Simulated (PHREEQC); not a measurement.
NaHCO3 is added in steps, without added water, to 1 kg of water holding 0.084 mol/kgw H3AsO4, 0.0014 mol/kgw HCl and 0.012 mol/kgw NaCl, at 25 °C. Oxygen is held at 0.21 atm. CO2 is held at log p = -3.4 (atm). Only these solids could form: Halite, Nahcolite, Natron.

Base run: PHREEQC, ion-association model, wateq4f.dat. Each further column changes one thing. The table gives HCO3- (mol/kgw).

```csv
NaHCO3 added (mol),base,metal-ligand complexes left out,Davies equation for every ion,Debye-Hückel limiting law,all activity coefficients set to 1
0,3.76e-10,3.76e-10,3.86e-10,?,3.17e-10
0.02125,7.12e-10,7.12e-10,7.28e-10,7.69e-10,6.41e-10
0.0425,1.49e-9,1.49e-9,1.51e-9,?,?
0.06375,3.90e-9,3.90e-9,3.96e-9,4.14e-9,3.82e-9
0.085,1.62e-7,1.62e-7,1.64e-7,1.57e-7,1.84e-7
0.1062,1.66e-5,1.66e-5,1.67e-5,1.19e-5,2.86e-5
0.1275,4.89e-5,4.89e-5,4.90e-5,3.20e-5,8.68e-5
0.1487,0.000146,0.000146,0.000145,8.71e-5,0.000261
0.17,0.00200,0.00210,0.00199,0.00142,0.00256
```

Task: Fill in the missing entries.

Result: 
- 0, Debye-Hückel limiting law: 4.09e-10
- 0.0425, Debye-Hückel limiting law: 1.59e-9
- 0.0425, all activity coefficients set to 1: 1.41e-9
